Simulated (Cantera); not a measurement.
Input: 1 mol Ti(NMe2)4, 0.27 mol CH4, 0.53 mol C3H8, held at 1648 K and 1.33 mbar.

These are equilibrium values from Cantera (NASA tables, ideal gas, pure condensed phases), not measurements of a reactor. Candidate condensed phases: C, C6H6, C7H8, C8H18, Ti, TiC, TiN; 93 gas species. The feed counts by its element totals alone. TiC: taken at fixed stoichiometry. The numbers say what is thermodynamically allowed, not how fast it happens.

Base state: H2 0.877, N2 0.119, H 0.00228, HCN 0.000884, C2H2 (acetylene) 3.92e-5, HNC 2.31e-5 (mole fractions); condensed: C(graphite) + TiC(s).

What changes in the equilibrium state with this change: temperature from 1648 K to 1073 K?


```tsv
species	before	after
H2	0.877	0.907
N2	0.119	0.0928
CH4	1.37e-6	5.04e-5
H	0.00228	3.65e-7
C2H2 (acetylene)	3.92e-5	6.51e-9
HNC	2.31e-5	1.09e-8
HCN	0.000884	4.47e-6
C(graphite), mol	8.84	9.86
TiC(s), mol	1.00	0
TiN(s), mol	0	1.00
```
TiN: taken at fixed stoichiometry.

What changes in the equilibrium state with this change: temperature from 1648 K to 1550 K?


```
species             before     after
----------------  --------  --------
H2                   0.877     0.879
N2                   0.119     0.120
H                  0.00228  0.000809
HCN               0.000884  0.000482
C2H2 (acetylene)   3.92e-5   1.41e-5
HNC                2.31e-5   9.53e-6
C(graphite), mol      8.84      8.85
TiC(s), mol           1.00      1.00
```
